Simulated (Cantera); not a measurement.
## Si3N4 + O2 (nitride etching)

Feed: 1 mol Si3N4, a varied amount of O2, at 0.975 Torr.

Cantera equilibrium calculation (NASA polynomials, part measured and part estimated; ideal gas, pure solids and liquids). Candidate condensed phases: Si, SiO2, Si2N2O, Si3N4; 16 gas species. Mutual solubility and eutectic melting of coexisting phases are not modelled. The tables hold silica as quartz up to 1696 K and as liquid above; real silica turns to tridymite and cristobalite and melts near 1996 K. Equilibrium is a limit: real reactors are often held back by kinetics, nucleation or transport.

Map the stable condensed phases over T = 1125, 1225, 1325, 1425, 1525, 1625, 1725, 1825, 1925 K and n(O2) in mol = 0.11, 0.18, 0.29, 0.47, 0.77, 1.3, 2, 3.3, 5.4, 8.8, 14.


```
T in K \ n(O2) in mol
         0.11 0.18 0.29 0.47 0.77  1.3    2  3.3  5.4  8.8   14
   1925     A    A    A    A    A    A    B    B    B    B    B
   1825     A    A    A    A    A    A    B    B    B    B    B
   1725     A    A    C    C    C    D    B    B    B    B    B
   1625     E    E    E    E    D    F    F    B    B    B    B
   1525     E    E    E    E    F    F    F    B    B    B    B
   1425     E    E    E    E    F    F    F    B    B    B    B
   1325     E    E    E    E    F    F    F    B    B    B    B
   1225     E    E    E    E    F    F    F    B    B    B    B
   1125     E    E    E    E    F    F    F    B    B    B    B
```
A: Si; B: SiO2; C: Si + Si2N2O; D: Si2N2O; E: Si2N2O + Si3N4; F: SiO2 + Si2N2O.
